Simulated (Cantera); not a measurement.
Source: NASA polynomial tables (part measured, part estimated), evaluated in Cantera. Values are per mole of reaction as written; species without (g) are pure solids or liquids, kept so even where they would boil at 1 bar. FeS: taken at fixed stoichiometry.

Problem. Between 473 and 773 K, where is each reaction favourable under standard conditions?
- 2 Fe2(SO4)3 ⇌ 4 FeS + 9 O2(g) + 2 SO3(g)

Solution. 
- 2 Fe2(SO4)3 ⇌ 4 FeS + 9 O2(g) + 2 SO3(g): ΔG° is 3025 kJ at 473 K and 2417 kJ at 773 K; it stays positive (K < 1). ΔH° is 3973 kJ and ΔS° 2013 J/K at 773 K.
